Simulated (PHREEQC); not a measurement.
Copper plating or etch bath

Dissolve 0.27 mol CuSO4, 0.00011 mol HBF4 and 0.00019 mol FeCl3 per kg of water at 20 °C. Closed to the air; pH follows from the charge balance.

Computed with PHREEQC (ion-association model, wateq4f.dat).

**Question.** Give the saturation index SI = log(IAP/K) of Tenorite (CuO), Atacamite (Cu2(OH)3Cl), before anything precipitates. Which could form?

**Answer.** Tenorite -1.35; Atacamite -2.10. All of them are undersaturated. (pH 3.98.)

Real BF4- forms and hydrolyses slowly; the run takes it at equilibrium. Fluoro complexes past AlF4- and FeF3 are missing from the database.
